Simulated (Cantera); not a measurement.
Feed: 1 mol CO, 0.073 mol NH3, at 0.00110 bar.

Equilibrium computed with Cantera from the NASA thermochemical tables; the gas is ideal and each condensed phase is pure. Candidate condensed phases: C, C6H6, C7H8, C8H18, H2O; 169 gas species. Ions and electrons are included (thermal ionisation). The numbers say what is thermodynamically allowed, not how fast it happens.

x: gas mole fraction; nothing condenses.

```json
[
 {"T (°C)": "2727", "x CO": "0.797", "x O": "4.69e-5", "x C": "3.50e-5", "x H": "0.172", "x N": "7.16e-5", "x N2": "0.0291", "x H2": "0.00131"},
 {"T (°C)": "2977", "x CO": "0.796", "x O": "___", "x C": "___", "x H": "0.174", "x N": "___", "x N2": "0.0289", "x H2": "___"},
 {"T (°C)": "3227", "x CO": "0.794", "x O": "0.000967", "x C": "0.000906", "x H": "0.174", "x N": "0.00113", "x N2": "0.0284", "x H2": "9.55e-5"},
 {"T (°C)": "3477", "x CO": "0.789", "x O": "0.00335", "x C": "0.00323", "x H": "0.174", "x N": "0.00334", "x N2": "0.0272", "x H2": "3.30e-5"},
 {"T (°C)": "3727", "x CO": "0.775", "x O": "0.00992", "x C": "0.00973", "x H": "0.172", "x N": "0.00836", "x N2": "0.0244", "x H2": "1.28e-5"},
 {"T (°C)": "3977", "x CO": "0.744", "x O": "0.0256", "x C": "0.0254", "x H": "0.168", "x N": "0.0175", "x N2": "0.0192", "x H2": "5.41e-6"},
 {"T (°C)": "4227", "x CO": "___", "x O": "___", "x C": "___", "x H": "0.162", "x N": "___", "x N2": "___", "x H2": "___"},
 {"T (°C)": "4477", "x CO": "0.572", "x O": "0.116", "x C": "0.116", "x H": "0.151", "x N": "0.0393", "x N2": "0.00532", "x H2": "1.09e-6"},
 {"T (°C)": "4727", "x CO": "0.419", "x O": "0.201", "x C": "0.200", "x H": "0.136", "x N": "0.0416", "x N2": "0.00173", "x H2": "4.90e-7"}
]
```

Task: Some entries are withheld; supply them.

Result: 
- 4227, x CO: 0.680
- 4227, x O: 0.0583
- 4227, x C: 0.0579
- 4227, x N: 0.0297
- 4227, x N2: 0.0119
- 4227, x H2: 2.41e-6
- 2977, x O: 0.000235
- 2977, x C: 0.000205
- 2977, x N: 0.000316
- 2977, x H2: 0.000322
